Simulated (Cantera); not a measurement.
A Cantera script and its output.

```python
import numpy as np
import cantera as ct

gas = ct.Solution("gri30.yaml")
gas.TPX = 1150, 110000, {'C3H8': 1, 'O2': 8.93, 'N2': 33.6}
reactor = ct.IdealGasConstPressureReactor(gas, energy="on", clone=False)
net = ct.ReactorNet([reactor])
net.rtol, net.atol = 1e-08, 1e-16
show = ['C3H8', 'O2', 'CO', 'C2H4', 'CH2CO', 'H2O2']
times = np.geomspace(2e-06, 0.6, 11)

steps = ct.SolutionArray(gas, extra=["t"])
rows = []
print(f"{'t/s':>10s}{'T/K':>9s}{'P/Pa':>11s}" + "".join(f"{s:>11s}" for s in show))
for t in times:
    while net.time < t:
        t_next = net.step()
        steps.append(gas.state, t=t_next)
    rows.append([np.interp(t, steps.t, y) for y in (steps.T, steps.P, *steps(*show).X.T)])
    print(f"{t:10.3e}{rows[-1][0]:9.1f}{rows[-1][1]:11.4g}" + "".join(f"{x:11.3e}" for x in rows[-1][2:]))
rate = np.gradient(steps.T, steps.t)
print("integrator steps:", len(steps.t))
if steps.T.max() > steps.T[0] + 200:
    print(f"time of steepest temperature rise: {steps.t[rate.argmax()]:.4e} s")
gas.TPX = 1150, 110000, {'C3H8': 1, 'O2': 8.93, 'N2': 33.6}
gas.equilibrate("HP")
print(f"equilibrium (HP): T = {gas.T:.1f} K  " + "  ".join(f"{s} {gas[s].X[0]:.3e}" for s in show))
```

Output:

```
       t/s      T/K       P/Pa       C3H8         O2         CO       C2H4      CH2CO       H2O2
 2.000e-06   1150.0    1.1e+05  2.297e-02  2.051e-01  3.206e-15  1.925e-08  1.409e-17  9.753e-12
 7.059e-06   1150.0    1.1e+05  2.297e-02  2.051e-01  2.222e-13  1.533e-07  5.235e-15  2.768e-10
 2.491e-05   1150.0    1.1e+05  2.297e-02  2.051e-01  5.748e-12  7.660e-07  3.189e-13  5.203e-09
 8.794e-05   1150.0    1.1e+05  2.297e-02  2.051e-01  2.017e-10  3.367e-06  1.427e-11  7.121e-08
 3.104e-04   1149.9    1.1e+05  2.295e-02  2.051e-01  2.024e-08  2.175e-05  1.263e-09  6.823e-07
 1.095e-03   1150.0    1.1e+05  2.281e-02  2.050e-01  1.259e-06  1.570e-04  8.625e-08  1.540e-06
 3.866e-03   1150.4    1.1e+05  2.225e-02  2.047e-01  2.314e-05  7.077e-04  1.782e-06  2.191e-06
 1.365e-02   1159.4    1.1e+05  1.815e-02  2.015e-01  8.008e-04  4.645e-03  7.619e-05  1.439e-05
 4.816e-02   2292.0    1.1e+05  3.421e-55  8.610e-02  2.341e-03  9.301e-31  2.016e-22  1.150e-07
 1.700e-01   2282.9    1.1e+05  2.531e-55  8.367e-02  2.245e-03  7.555e-31  1.699e-22  1.110e-07
 6.000e-01   2280.1    1.1e+05  2.298e-55  8.292e-02  2.215e-03  7.067e-31  1.607e-22  1.098e-07
integrator steps: 2304
time of steepest temperature rise: 1.5994e-02 s
equilibrium (HP): T = 2280.1 K  C3H8 4.499e-55  O2 8.291e-02  CO 2.215e-03  C2H4 9.018e-31  CH2CO 2.159e-22  H2O2 1.098e-07
```

Computed with Cantera and GRI-Mech 3.0 (53 species, 325 reactions). GRI-Mech 3.0 was tuned for natural gas; its chemistry of propane as a main component is partial and can be far from experiment.
